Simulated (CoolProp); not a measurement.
A single-stage vapour-compression cycle with CHF3 (R23): evaporating at 215.15 K (dew point), condensing at 274.15 K (bubble point), superheat 0 K, subcooling 5 K, compressor efficiency 0.9, no pressure losses. Each further row changes one setting.

Model: reference Helmholtz-energy equation of state, Penoncello 2003, in CoolProp.

| case | cooling COP | pressure ratio | discharge temperature (K) | refrigerating effect (kJ/kg) | volumetric capacity (kJ/m³) |
|---|---|---|---|---|---|
| as stated | 2.30 | 7.52 | 322.7 | 140 | 2060 |
| evaporating temperature 220.15 K | 2.65 | [?] | 316.9 | 142 | [?] |
| condensing temperature 269.15 K | [?] | 6.56 | 314.3 | 148 | [?] |
| subcooling 10 K | [?] | 7.52 | 322.7 | [?] | 2190 |
| superheat 10 K | [?] | 7.52 | [?] | 148 | 2040 |
| compressor efficiency 0.8 | 2.05 | 7.52 | 330.6 | 140 | 2060 |

**Question.** Some entries are withheld; supply them.

**Answer.** 
- evaporating temperature 220.15 K, pressure ratio: 6.06
- evaporating temperature 220.15 K, volumetric capacity (kJ/m³): 2570
- condensing temperature 269.15 K, cooling COP: 2.64
- condensing temperature 269.15 K, volumetric capacity (kJ/m³): 2180
- subcooling 10 K, cooling COP: 2.44
- subcooling 10 K, refrigerating effect (kJ/kg): 149
- superheat 10 K, cooling COP: 2.28
- superheat 10 K, discharge temperature (K): 335.2
